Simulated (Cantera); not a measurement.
Standard-state values (1 bar) from the NASA 1993 polynomials, evaluated with Cantera. Values are per mole of reaction as written; species without (g) are pure solids or liquids, kept so even where they would boil at 1 bar.

2 NO(g) + 2 Cu → N2(g) + 2 CuO

| T (K) | ΔH° (kJ) | ΔS° (J/K) | ΔG° (kJ) | log10 K |
|---|---|---|---|---|
| 673 | ___ | ___ | ___ | ___ |
| 748 | -488.2 | -198.6 | -339.7 | 23.72 |
| 823 | -486.9 | -196.9 | -324.8 | 20.62 |
| 898 | -485.6 | -195.4 | -310.1 | 18.04 |
| 973 | -484.2 | -194.0 | -295.5 | 15.86 |
| 1048 | -482.9 | -192.6 | -281.0 | 14.01 |
| 1123 | -481.6 | -191.4 | -266.6 | 12.40 |
| 1198 | -480.3 | -190.3 | -252.3 | 11.00 |
| 1273 | -479.1 | -189.3 | -238.1 | 9.77 |
| 1348 | ___ | ___ | ___ | ___ |

Q: Fill in the missing entries.

A: 
- 673, ΔH° (kJ): -489.5
- 673, ΔS° (J/K): -200.5
- 673, ΔG° (kJ): -354.6
- 673, log10 K: 27.52
- 1348, ΔH° (kJ): -477.9
- 1348, ΔS° (J/K): -188.4
- 1348, ΔG° (kJ): -223.9
- 1348, log10 K: 8.68
